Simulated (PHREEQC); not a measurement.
Predominance of Ca at 25 °C: total Ca 2e-06 mol/kgw, in an inert sodium salt; pH is set by adding NaOH or an inert acid, and the ionic strength runs from 0.10 to 0.42 mol/kgw over the map. No CO2 enters from the air. The second axis is log10 of total P in mol/kgw; Ca is present as Ca, under 0.21 atm of O2. Solids allowed: Portlandite, Hydroxyapatite. Others were left out.  Each point names the form that holds most of the Ca.

Model: ion-association model, wateq4f.dat, run in PHREEQC.

```
log total P | pH from 1 to 9 in steps of 0.5
  -1.2 | a a a a a a a a a a a a c c c b b
 -1.53 | a a a a a a a a a a a a a c c b b
 -1.87 | a a a a a a a a a a a a a a a a b
  -2.2 | a a a a a a a a a a a a a a a a b
 -2.53 | a a a a a a a a a a a a a a a a a
 -2.87 | a a a a a a a a a a a a a a a a a
  -3.2 | a a a a a a a a a a a a a a a a a
 -3.53 | a a a a a a a a a a a a a a a a a
 -3.87 | a a a a a a a a a a a a a a a a a
  -4.2 | a a a a a a a a a a a a a a a a a
 -4.53 | a a a a a a a a a a a a a a a a a
 -4.87 | a a a a a a a a a a a a a a a a a
  -5.2 | a a a a a a a a a a a a a a a a a
```

Key: a = Ca+2, b = CaPO4-, c = CaHPO4 (aq).

Phases and species missing from the database can't appear, and slow reactions may keep a real system off this map. H3PO4, which wateq4f.dat lacks, is added to it with the constant of phreeqc.dat.
